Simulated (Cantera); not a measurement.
Input (Python, Cantera):

```python
import numpy as np
import cantera as ct

gas = ct.Solution("gri30.yaml")
gas.TPX = 650, 1000000, {'C2H6': 1, 'O2': 2.92, 'N2': 11}
inlet = ct.Reservoir(gas, clone=True)
gas.equilibrate("HP")  # start burning
reactor = ct.IdealGasConstPressureReactor(gas, energy="on", clone=False)
exhaust = ct.Reservoir(gas, clone=True)
tau = [0.045, 0.016, 0.0055, 0.0019, 0.00067, 0.00024, 8.2e-05, 2.9e-05, 1e-05][0]
for a, b in ((inlet, reactor), (reactor, exhaust)):
    ct.MassFlowController(a, b, mdot=lambda t: reactor.mass / tau)
net = ct.ReactorNet([reactor])
show = ['C2H6', 'O2', 'NO', 'N2O', 'H2']

rows = []
print(f"{'tau/s':>10s}{'T/K':>9s}" + "".join(f"{s:>11s}" for s in show))
for tau in [0.045, 0.016, 0.0055, 0.0019, 0.00067, 0.00024, 8.2e-05, 2.9e-05, 1e-05]:
    net.initial_time = 0.0
    net.advance(30 * tau)
    before = gas.X
    net.advance(40 * tau)
    drift = np.max(np.abs(gas.X - before) / (gas.X + 1e-9))
    rows.append([gas.T, *gas[show].X, drift])
    print(f"{tau:10.3e}{gas.T:9.1f}" + "".join(f"{x:11.3e}" for x in gas[show].X))
```

Result:

```
     tau/s      T/K       C2H6         O2         NO        N2O         H2
 4.500e-02   2438.7  6.436e-08  1.690e-04  5.053e-04  8.552e-08  2.038e-02
 1.600e-02   2436.2  1.777e-07  2.289e-04  5.303e-04  9.495e-08  2.043e-02
 5.500e-03   2430.7  4.966e-07  3.746e-04  5.681e-04  1.154e-07  2.052e-02
 1.900e-03   2420.1  1.343e-06  6.877e-04  6.050e-04  1.508e-07  2.072e-02
 6.700e-04   2402.6  3.469e-06  1.294e-03  6.204e-04  1.994e-07  2.107e-02
 2.400e-04   2375.9  8.713e-06  2.386e-03  5.956e-04  2.524e-07  2.165e-02
 8.200e-05   2334.8  2.319e-05  4.435e-03  5.127e-04  2.995e-07  2.251e-02
 2.900e-05   2275.7  6.540e-05  8.302e-03  3.717e-04  3.218e-07  2.355e-02
 1.000e-05    650.0  6.702e-02  1.957e-01 -9.517e-20 -3.085e-21 -5.002e-16
```

Computed with Cantera and GRI-Mech 3.0 (53 species, 325 reactions).
